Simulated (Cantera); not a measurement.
An isothermal, constant-pressure homogeneous reactor starts with C₂H₆ : O₂ : N₂ = 0.0026 : 0.028 : 0.29 (molar parts), at 1250 K and 1.90 bar.

Cantera simulation using GRI-Mech 3.0 (53 species, 325 reactions); the numbers are that mechanism's predictions, not measurements. The temperature is held fixed by assumption; the heat of reaction is taken as removed at once.

One state of this run: x C₂H₆ = <1e-12; x O₂ = 0.0587; x CH₂O = <1e-12; x H = 1.77e-11; x O = 1.22e-8; x CH₂ = <1e-12. x: mole fraction; the columns are a selection and need not sum to one.

### Question
Which value of t (s) does it belong to?
A) 0.0155
B) 6.28e-5
C) 15.1
D) 0.00391

### Answer
C, 15.1
